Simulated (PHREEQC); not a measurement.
0.21 g of hydrous ferric oxide (600 m²/g; 0.2 weak and 0.005 strong sites per Fe, Dzombak-Morel constants, diffuse double layer) in 1 kg of water with 0.001 mol/kgw of an inert sodium salt and 1.3 mmol/kgw MnCl2, 0.14 mmol/kgw CuSO4 and 0.0033 mmol/kgw CdCl2, at 25 °C; the pH is set by adding NaOH or the inert anion's acid. No oxygen is let in. The system is closed to CO2. No solid was allowed to form.

The numbers come from PHREEQC with the ion-association model, wateq4f.dat.

```csv
pH,Mn sorbed (%),S sorbed (%),Cu sorbed (%),Cd sorbed (%),surface charge σ (C/m²)
4,0.0,99.1,2.5,0.0,0.085
4.67,0.0,95.2,13.9,0.0,?
5.33,0.0,82.4,55.9,0.1,0.036
6,?,63.9,92.5,0.6,0.027
6.67,1.0,43.9,98.7,4.2,0.022
7.33,3.8,26.7,98.1,12.8,0.019
8,8.0,11.0,86.7,23.3,0.018
8.67,14.4,2.5,37.8,35.7,0.016
9.33,18.6,0.5,4.0,39.2,0.014
10,19.1,0.1,?,28.7,0.014
10.67,19.2,0.0,0.0,11.3,0.012
11.33,19.1,0.0,0.0,2.8,0.010
12,18.9,0.0,0.0,0.9,0.007
```

Task: Some entries are withheld; supply them.

Result: 
- 4.67, surface charge σ (C/m²): 0.053
- 6, Mn sorbed (%): 0.1
- 10, Cu sorbed (%): 0.2

Along this series the solution becomes supersaturated in solids that the run did not let form, among them Pyrochroite, Cu(OH)2, Brochantite, Atacamite, Cd(OH)2. Complexes and solids missing from the database can't appear. The database's constant for dissolved Cu(OH)2 is higher than later reviews accept.
